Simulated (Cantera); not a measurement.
What does this Cantera script print?

```python
import numpy as np
import cantera as ct

gas = ct.Solution("gri30.yaml")
gas.TPX = 300, 92000, {'C2H4': 1, 'O2': 2.31, 'N2': 8.68}
flame = ct.FreeFlame(gas, width=0.042)
flame.set_refine_criteria(ratio=3, slope=0.08, curve=0.16)
flame.transport_model = "mixture-averaged"
flame.solve(loglevel=0, auto=True)
z, T = flame.grid, flame.T
thick = (T[-1] - T[0]) / np.gradient(T, z).max()
show = ['C2H4', 'O2', 'CO', 'HCN', 'O', 'H2']
print(f"laminar burning velocity  {flame.velocity[0] * 100:.3f} cm/s")
print(f"burnt temperature         {T[-1]:.1f} K")
print(f"thermal thickness         {thick * 1e3:.4f} mm")
print(f"grid points               {len(z)}")
z0 = z[flame.heat_release_rate.argmax()]
print(f"{'z/mm':>9s}{'T/K':>9s}{'u/(m/s)':>9s}" + "".join(f"{s:>11s}" for s in show))
rows = []
for k in (-3, -2, -1.5, -1, -0.5, -0.25, 0, 0.25, 0.5, 1, 2, 4, 8):
    zz = z0 + k * thick
    rows.append([k * thick, np.interp(zz, z, T), np.interp(zz, z, flame.velocity),
                 *(np.interp(zz, z, flame.X[gas.species_index(s)]) for s in show)])
    print(f"{rows[-1][0] * 1e3:9.3f}{rows[-1][1]:9.1f}{rows[-1][2]:9.3f}" + "".join(f"{x:11.3e}" for x in rows[-1][3:]))
```

It prints:

```
laminar burning velocity  92.221 cm/s
burnt temperature         2297.0 K
thermal thickness         0.2491 mm
grid points               152
     z/mm      T/K  u/(m/s)       C2H4         O2         CO        HCN          O         H2
   -0.747    300.0    0.923  8.337e-02  1.926e-01  5.477e-07  2.586e-12  2.016e-13  4.174e-04
   -0.498    300.2    0.924  8.330e-02  1.924e-01  5.080e-06  3.190e-11  3.902e-12  1.341e-03
   -0.374    301.5    0.930  8.314e-02  1.920e-01  4.818e-05  4.640e-10  5.914e-11  3.205e-03
   -0.249    319.3    0.990  8.246e-02  1.900e-01  6.803e-04  1.146e-08  1.917e-09  8.384e-03
   -0.125    676.3    2.146  6.972e-02  1.627e-01  1.761e-02  7.052e-07  4.511e-06  2.100e-02
   -0.062   1153.9    3.743  4.507e-02  1.202e-01  4.847e-02  2.673e-06  1.035e-04  2.821e-02
    0.000   1585.5    5.253  1.741e-02  7.414e-02  8.423e-02  7.009e-06  5.514e-04  3.334e-02
    0.062   1860.4    6.235  3.280e-03  4.092e-02  1.062e-01  1.328e-05  1.235e-03  3.336e-02
    0.125   1990.2    6.683  3.038e-04  2.222e-02  1.107e-01  1.540e-05  2.117e-03  3.049e-02
    0.249   2053.8    6.865  8.482e-07  9.102e-03  1.004e-01  7.642e-06  3.011e-03  2.750e-02
    0.498   2087.5    6.935  1.278e-11  5.054e-03  8.939e-02  1.135e-06  2.767e-03  2.861e-02
    0.996   2124.0    7.032  1.067e-16  3.889e-03  8.632e-02  5.299e-08  2.239e-03  2.912e-02
    1.993   2169.9    7.161  4.336e-22  2.888e-03  8.580e-02  6.139e-10  1.602e-03  2.863e-02
```

Model: GRI-Mech 3.0 (53 species, 325 reactions), integrated in Cantera. GRI-Mech 3.0 was tuned for natural gas; its chemistry of ethylene as a main component is partial and can be far from experiment. Burning velocities carry a grid error of a few per cent, more on coarse grids.
